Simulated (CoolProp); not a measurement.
Diethyl ether at 440.09 K and 3.87 MPa is throttled through a valve to 2.7 MPa with no heat exchange. Each further row changes one setting.

Model: reference Helmholtz-energy equation of state, Thol 2014, in CoolProp.

| case | temperature change (K) | final phase | final density (kg/m³) |
|---|---|---|---|
| as stated | [?] | liquid | [?] |
| outlet pressure 0.81 MPa | [?] | [?] | [?] |
| outlet pressure 3.51 MPa | [?] | liquid | [?] |

### Question
Fill in the missing entries.

### Answer

- as stated, temperature change (K): -1.2
- as stated, final density (kg/m³): 484
- outlet pressure 0.81 MPa, temperature change (K): -57.3
- outlet pressure 0.81 MPa, final phase: two-phase, vapour fraction 0.590
- outlet pressure 0.81 MPa, final density (kg/m³): 38.2
- outlet pressure 3.51 MPa, temperature change (K): -0.3
- outlet pressure 3.51 MPa, final density (kg/m³): 493
